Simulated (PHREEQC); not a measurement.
1.3 g of hydrous ferric oxide (600 m²/g; 0.2 weak and 0.005 strong sites per Fe, Dzombak-Morel constants, diffuse double layer) in 1 kg of water with 0.001 mol/kgw of an inert sodium salt and 1.8e-05 mol NaH2PO4, at 25 °C; the pH is set by adding NaOH or the inert anion's acid. Oxygen alone is held at its pressure in air (log pO2 = -0.68). No CO2 enters from the air. No solid was allowed to form.

Base run: PHREEQC, ion-association model, wateq4f.dat. Each further column changes one thing. The table gives surface potential ψ (mV).

| pH | base | background salt from 0.001 to 0.0001 mol/kgw | oxide from 1.3 to 6.5 g/kgw | 0.0066 mol/kgw NaAsO2 added |
|---|---|---|---|---|
| 4 | 206 | 215 | 195 | 89 |
| 4.5 | 188 | 197 | 181 | 74 |
| 5.5 | 144 | 149 | 142 | 46 |
| 6 | 118 | 121 | 118 | 35 |
| 6.5 | 91 | 93 | 91 | 25 |
| 7.5 | 34 | 35 | 35 | 5 |
| 8 | 5 | 5 | 6 | -3 |
| 8.5 | -24 | -24 | -23 | -11 |
| 9.5 | -80 | -82 | -80 | -31 |
| 10 | -107 | -109 | -107 | -50 |

H3PO4, which wateq4f.dat lacks, is added to it with the constant of phreeqc.dat.
